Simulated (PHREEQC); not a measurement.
**Buffer with mixed reagents: an equilibrium model**

Solution A (0.0016 mol/kgw NaHCO3 and 0.00072 mol/kgw Na2HPO4) is mixed with solution B (0.0014 mol/kgw NaHS, 0.00089 mol/kgw H4SiO4 and 0.00098 mol/kgw NaHF2) at 25 °C; shares are by mass of water, 1 kg in all. The system is closed to oxygen. The system is closed to CO2. Precipitation was switched off in this run.

All values are PHREEQC results (ion-association model, phreeqc.dat), not measurements.

### Question
Predict pH, HCO3- (mol/kgw) at share of solution B = 0.05, 0.75.

### Answer
| share of solution B | pH | HCO3- (mol/kgw) |
|---|---|---|
| 0.05 | 8.25 | 0.00148 |
| 0.75 | 6.90 | 0.000315 |

Species that the database lacks are ignored. SiF6-2 is the database's only silicon fluoride.
